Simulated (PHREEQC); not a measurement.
PHREEQC input (ion-association model, phreeqc.dat):

```
SOLUTION 1
  temp 25
  units mol/kgw
  pH 7 charge
  F 0.0019
  N(-3) 0.0017
  Si 3.8e-07
END
```

Output (species under 1e-10 mol/kgw left out):

```
Initial solution 1.

-----------------------------Solution composition------------------------------

	Elements           Molality       Moles

	F                 1.900e-03   1.900e-03
	N(-3)             1.700e-03   1.700e-03
	Si                3.800e-07   3.800e-07

----------------------------Description of solution----------------------------

                                       pH  =   4.252      Charge balance
                                       pe  =   4.000
    Specific Conductance (µS/cm,  25°C)  = 235
                        Density (g/cm³)  =   0.99708
                               Volume (L)  =   1.00300
                        Activity of water  =   1.000
                 Ionic strength (mol/kgw)  =   1.758e-03
                       Mass of water (kg)  =   1.000e+00
                 Total alkalinity (eq/kg)  =  -2.000e-04
                       Temperature (°C)  =  25.00
                  Electrical balance (eq)  =  -4.184e-19
 Percent error, 100*(Cat-|An|)/(Cat+|An|)  =  -0.00
                               Iterations  =  10
                                  Total H  = 1.110194e+02
                                  Total O  = 5.550622e+01

----------------------------Distribution of species----------------------------

                                               Log       Log       Log    mole V
   Species          Molality    Activity  Molality  Activity     Gamma  cm³/mol

   H+              5.845e-05   5.594e-05    -4.233    -4.252    -0.019      0.00
   OH-             1.896e-10   1.809e-10    -9.722    -9.743    -0.020     -4.10
   H2O             5.551e+01   9.999e-01     1.744    -0.000     0.000     18.07
F             1.900e-03
   F-              1.757e-03   1.677e-03    -2.755    -2.776    -0.020     -1.31
   HF              1.406e-04   1.407e-04    -3.852    -3.852     0.000     12.50
   HF2-            9.483e-07   9.051e-07    -6.023    -6.043    -0.020     22.07
   SiF6-2          1.506e-10   1.252e-10    -9.822    -9.902    -0.080     42.61
N(-3)         1.700e-03
   NH4+            1.700e-03   1.621e-03    -2.770    -2.790    -0.021     17.97
   NH3             1.651e-08   1.651e-08    -7.782    -7.782     0.000     24.42
Si            3.800e-07
   H4SiO4          3.798e-07   3.800e-07    -6.420    -6.420     0.000     52.08
   SiF6-2          1.506e-10   1.252e-10    -9.822    -9.902    -0.080     42.61

------------------------------Saturation indices-------------------------------

  Phase               SI** log IAP   log K(298 K,   1 atm)

  Chalcedony       -2.87     -6.42   -3.55  SiO2
  H2(g)           -16.55    -19.65   -3.10  H2
  H2O(g)           -1.50     -0.00    1.50  H2O
  NH3(g)           -9.58     -7.78    1.80  NH3
  O2(g)           -50.18    -53.07   -2.89  O2
  Quartz           -2.44     -6.42   -3.98  SiO2
  SiO2(a)          -3.71     -6.42   -2.71  SiO2

**For a gas, SI = log10(fugacity). Fugacity = pressure * phi / 1 atm.
  For ideal gases, phi = 1.
```

No solid was allowed to form. SiF6-2 is the database's only silicon fluoride. Rows of some solids may be left out of the saturation table. The pe isn't typed and stays at its default of 4, so the indices of metals, sulfur and redox gases mean little.
